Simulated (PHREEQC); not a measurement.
Predominance of Pb at 25 °C: total Pb 4e-06 mol/kgw, in an inert sodium salt; pH is set by adding NaOH or an inert acid, and the ionic strength runs from 0.010 to 0.54 mol/kgw over the map. No CO2 enters from the air. The second axis is log10 of total S(6) in mol/kgw; Pb is present as Pb, under 0.21 atm of O2. Only these solids could form: Litharge, Anglesite, Larnakite.  Each point names the form that holds most of the Pb.

Model: ion-association model, wateq4f.dat, run in PHREEQC.

**Question.** At log total S(6) = -0.9, how does the predominant form change with pH (grid from 1 to 9, step 0.5)?

**Answer.** Pb+2 at pH 1; PbSO4 (aq) at pH 1.5 to 7.5; Larnakite (solid) at pH 8 to 9.

**Question.** At log total S(6) = -1.9, how does the predominant form change with pH (grid from 1 to 9, step 0.5)?

**Answer.** Pb+2 at pH 1 to 2; PbSO4 (aq) at pH 2.5 to 7; Larnakite (solid) at pH 7.5 to 9.

Phases and species missing from the database can't appear, and slow reactions may keep a real system off this map.
